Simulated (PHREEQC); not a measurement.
Predominance of Cd at 25 °C: total Cd 0.0003 mol/kgw, in an inert sodium salt; pH is set by adding NaOH or an inert acid, and the ionic strength runs from 0.0025 to 0.40 mol/kgw over the map. No CO2 enters from the air. The second axis is log10 of total C(4) in mol/kgw; Cd is present as Cd, under 0.21 atm of O2. The run lets Cd(OH)2, Otavite precipitate or redissolve, and no other solid.  Each point names the form that holds most of the Cd.

Computed with PHREEQC (ion-association model, wateq4f.dat).

```
log total C(4) | pH from 2 to 12 in steps of 0.62
    -1 | 1 1 1 1 1 2 2 2 2 2 2 2 2 2 2 2 3
  -1.5 | 1 1 1 1 1 1 2 2 2 2 2 2 2 2 2 2 3
    -2 | 1 1 1 1 1 1 2 2 2 2 2 2 2 2 2 2 3
  -2.5 | 1 1 1 1 1 1 2 2 2 2 2 2 2 2 2 2 3
    -3 | 1 1 1 1 1 1 1 2 2 2 2 2 2 2 2 3 3
  -3.5 | 1 1 1 1 1 1 1 2 2 2 2 2 2 2 2 3 3
    -4 | 1 1 1 1 1 1 1 1 1 1 1 2 3 3 3 3 3
  -4.5 | 1 1 1 1 1 1 1 1 1 1 1 3 3 3 3 3 3
    -5 | 1 1 1 1 1 1 1 1 1 1 1 3 3 3 3 3 3
  -5.5 | 1 1 1 1 1 1 1 1 1 1 1 3 3 3 3 3 3
    -6 | 1 1 1 1 1 1 1 1 1 1 1 3 3 3 3 3 3
  -6.5 | 1 1 1 1 1 1 1 1 1 1 1 3 3 3 3 3 3
    -7 | 1 1 1 1 1 1 1 1 1 1 1 3 3 3 3 3 3
```

Key: 1 = Cd+2, 2 = Otavite (solid), 3 = Cd(OH)2 (solid).

Phases and species missing from the database can't appear, and slow reactions may keep a real system off this map.
